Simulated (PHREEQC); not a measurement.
PHREEQC input (ion-association model, wateq4f.dat):

```
SOLUTION 1
  temp 25
  units mol/kgw
  pH 7 charge
  Cl 0.292
  Zn 0.14
  K 0.012
  S(6) 0.00082
END
```

Output (species under 1e-12 mol/kgw left out):

```
Initial solution 1.

-----------------------------Solution composition------------------------------

	Elements           Molality       Moles

	Cl                2.920e-01   2.920e-01
	K                 1.200e-02   1.200e-02
	S(6)              8.200e-04   8.200e-04
	Zn                1.400e-01   1.400e-01

----------------------------Description of solution----------------------------

                                       pH  =   2.900      Charge balance
                                       pe  =   4.000
                        Activity of water  =   0.993
                 Ionic strength (mol/kgw)  =   3.792e-01
                       Mass of water (kg)  =   1.000e+00
                 Total alkalinity (eq/kg)  =  -1.640e-03
                       Temperature (°C)  =  25.00
                  Electrical balance (eq)  =   7.507e-11
 Percent error, 100*(Cat-|An|)/(Cat+|An|)  =   0.00
                               Iterations  =   9
                                  Total H  = 1.110141e+02
                                  Total O  = 5.550950e+01

----------------------------Distribution of species----------------------------

                                               Log       Log       Log    mole V
   Species          Molality    Activity  Molality  Activity     Gamma  cm³/mol

   H+              1.627e-03   1.259e-03    -2.789    -2.900    -0.111      0.00
   OH-             1.206e-11   7.894e-12   -10.919   -11.103    -0.184     (0)
   H2O             5.551e+01   9.929e-01     1.744    -0.003     0.000     18.07
Cl            2.920e-01
   Cl-             2.624e-01   1.741e-01    -0.581    -0.759    -0.178     (0)
   ZnCl+           2.166e-02   1.452e-02    -1.664    -1.838    -0.174     (0)
   ZnCl2           2.426e-03   2.647e-03    -2.615    -2.577     0.038     (0)
   ZnCl3-          7.712e-04   5.171e-04    -3.113    -3.286    -0.174     (0)
   ZnCl4-2         1.901e-04   4.512e-05    -3.721    -4.346    -0.625     (0)
   ZnOHCl          1.291e-07   1.409e-07    -6.889    -6.851     0.038     (0)
K             1.200e-02
   K+              1.199e-02   7.958e-03    -1.921    -2.099    -0.178     (0)
   KSO4-           5.729e-06   4.055e-06    -5.242    -5.392    -0.150     (0)
S(6)          8.200e-04
   ZnSO4           4.828e-04   5.268e-04    -3.316    -3.278     0.038     (0)
   SO4-2           3.164e-04   7.252e-05    -3.500    -4.140    -0.640     (0)
   HSO4-           1.296e-05   8.878e-06    -4.887    -5.052    -0.164     (0)
   KSO4-           5.729e-06   4.055e-06    -5.242    -5.392    -0.150     (0)
   Zn(SO4)2-2      1.090e-06   3.105e-07    -5.962    -6.508    -0.545     (0)
Zn            1.400e-01
   Zn+2            1.145e-01   3.099e-02    -0.941    -1.509    -0.568     (0)
   ZnCl+           2.166e-02   1.452e-02    -1.664    -1.838    -0.174     (0)
   ZnCl2           2.426e-03   2.647e-03    -2.615    -2.577     0.038     (0)
   ZnCl3-          7.712e-04   5.171e-04    -3.113    -3.286    -0.174     (0)
   ZnSO4           4.828e-04   5.268e-04    -3.316    -3.278     0.038     (0)
   ZnCl4-2         1.901e-04   4.512e-05    -3.721    -4.346    -0.625     (0)
   Zn(SO4)2-2      1.090e-06   3.105e-07    -5.962    -6.508    -0.545     (0)
   ZnOHCl          1.291e-07   1.409e-07    -6.889    -6.851     0.038     (0)
   ZnOH+           3.668e-08   2.679e-08    -7.436    -7.572    -0.136     (0)

------------------------------Saturation indices-------------------------------

  Phase               SI** log IAP   log K(298 K,   1 atm)

  Bianchite        -3.90     -5.67   -1.76  ZnSO4:6H2O
  Goslarite        -3.71     -5.67   -1.96  ZnSO4:7H2O
  H2(g)           -13.80    -16.95   -3.15  H2
  H2O(g)           -1.51     -0.00    1.51  H2O
  O2(g)           -55.59    -58.49   -2.89  O2
  Zincite(c)       -6.85      4.29   11.14  ZnO
  Zincosite        -8.66     -5.65    3.01  ZnSO4
  Zn(OH)2-a        -8.17      4.28   12.45  Zn(OH)2
  Zn(OH)2-b        -7.47      4.28   11.75  Zn(OH)2
  Zn(OH)2-c        -7.92      4.28   12.20  Zn(OH)2
  Zn(OH)2-e        -7.22      4.28   11.50  Zn(OH)2
  Zn(OH)2-g        -7.43      4.28   11.71  Zn(OH)2
  Zn2(OH)2SO4      -8.86     -1.36    7.50  Zn2(OH)2SO4
  Zn2(OH)3Cl      -10.29      4.91   15.20  Zn2(OH)3Cl
  Zn3O(SO4)2      -26.03     -7.01   19.02  ZnO:2ZnSO4
  Zn4(OH)6SO4     -21.19      7.21   28.40  Zn4(OH)6SO4
  Zn5(OH)8Cl2     -24.39     14.11   38.50  Zn5(OH)8Cl2
  ZnCl2           -10.06     -3.03    7.03  ZnCl2
  ZnMetal         -35.27     -9.51   25.76  Zn
  ZnO(a)           -7.02      4.29   11.31  ZnO
  ZnSO4:H2O        -5.08     -5.65   -0.57  ZnSO4:H2O

**For a gas, SI = log10(fugacity). Fugacity = pressure * phi / 1 atm.
  For ideal gases, phi = 1.
```

No solid was allowed to form. Complexes and solids missing from the database can't appear. Rows of some solids may be left out of the saturation table. The pe isn't typed and stays at its default of 4, so the indices of metals, sulfur and redox gases mean little.
